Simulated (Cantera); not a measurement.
Input (Python, Cantera) and output of one run.

```python
import numpy as np
import cantera as ct

gas_names = """
    FeCL2 CL O
""".split()
cond_names = """
    Fe2O3(s) Fe3O4(s) FeCL3(s) FeCL3(L)
""".split()


# ... load() reads the species with a 1 bar reference pressure and builds the phases ...
species = {s.name: s for s in load("nasa_gas.yaml", gas_names) + load("nasa_condensed.yaml", cond_names)}
# Each term lists the table entries of one substance; the one whose range holds T is used.
reactions = {
    'FeCl2(g) + 4 Fe2O3 = 2 Cl(g) + 3 Fe3O4':
        [(-1, ['FeCL2']), (-4, ['Fe2O3(s)']), (2, ['CL']), (3, ['Fe3O4(s)'])],
    'Fe3O4 + 9 Cl(g) = 4 O(g) + 3 FeCl3':
        [(-1, ['Fe3O4(s)']), (-9, ['CL']), (4, ['O']), (3, ['FeCL3(s)', 'FeCL3(L)'])],
}


def pick(names, T):
    return next(species[n] for n in names if species[n].thermo.min_temp <= T <= species[n].thermo.max_temp)


results = []
for label, terms in reactions.items():
    print(label)
    print("     T/K   dH/kJ  dS/(J/K)   dG/kJ   log10 K")
    for T in [300, 873, 898, 923, 948, 973, 998, 1023, 1048, 1073, 1098]:
        used = [(nu, pick(names, T)) for nu, names in terms]
        dH = sum(nu * s.thermo.h(T) for nu, s in used) / 1e6
        dS = sum(nu * s.thermo.s(T) for nu, s in used) / 1e3
        dG = dH - T * dS / 1e3
        logK = -dG * 1e6 / (ct.gas_constant * T * np.log(10))
        results.append((label, T, dH, dS, dG, logK, [s.name for _, s in used]))
        print(f"{T:8g} {dH:8.1f} {dS:8.1f} {dG:8.1f} {logK:8.2f}")
```

Result:

```
FeCl2(g) + 4 Fe2O3 = 2 Cl(g) + 3 Fe3O4
     T/K   dH/kJ  dS/(J/K)   dG/kJ   log10 K
     300    325.1    119.9    289.1   -50.34
     873    353.7    166.3    208.5   -12.48
     898    353.9    166.5    204.4   -11.89
     923    353.8    166.4    200.2   -11.33
     948    353.5    166.1    196.0   -10.80
     973    353.1    165.6    191.9   -10.30
     998    352.6    165.2    187.8    -9.83
    1023    352.2    164.8    183.6    -9.38
    1048    351.9    164.5    179.5    -8.95
    1073    351.7    164.3    175.4    -8.54
    1098    351.6    164.2    171.3    -8.15
Fe3O4 + 9 Cl(g) = 4 O(g) + 3 FeCl3
     T/K   dH/kJ  dS/(J/K)   dG/kJ   log10 K
     300   -173.2   -561.4     -4.8     0.84
     873    -19.2   -292.9    236.5   -14.15
     898    -17.8   -291.3    243.8   -14.18
     923    -16.2   -289.6    251.1   -14.21
     948    -14.5   -287.8    258.3   -14.23
     973    -12.7   -285.9    265.5   -14.25
     998    -10.7   -283.8    272.6   -14.27
    1023     -8.6   -281.8    279.7   -14.28
    1048     -6.4   -279.7    286.7   -14.29
    1073     -4.3   -277.7    293.7   -14.30
    1098     -2.2   -275.7    300.6   -14.30
```

Source: NASA polynomial tables (part measured, part estimated), evaluated in Cantera. Condensed species are held in their standard states even where they would react or evaporate.
